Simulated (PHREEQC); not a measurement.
Model water analysis in mg/L, 25 °C, pH 6.63, pe 2.4:

```tsv
constituent	mg/L
Na	3560
K	338
Ca	140
Mg	439
Cl	6500
S(6) as SO4	920
Alkalinity as HCO3	2.35
N(-3) as NH4	19.1
Ba	2.75
Br	16.4
Mn(2)	5.33
Sr	3.95
Li	0.204
```

Valence states are taken as typed.

All values are PHREEQC results (ion-association model, phreeqc.dat), not measurements.

### Question
The ionic strength comes out as 0.227 mol/kgw. What activity coefficients do Na+, Cl-, MgHCO3+, Mn+2, Mg+2 get?

### Answer
Na+ 0.74, Cl- 0.71, MgHCO3+ 0.71, Mn+2 0.31, Mg+2 0.33.

This is a speciation only: nothing precipitates in the calculation. Examples of supersaturated solids here: Barite. Others may be too.
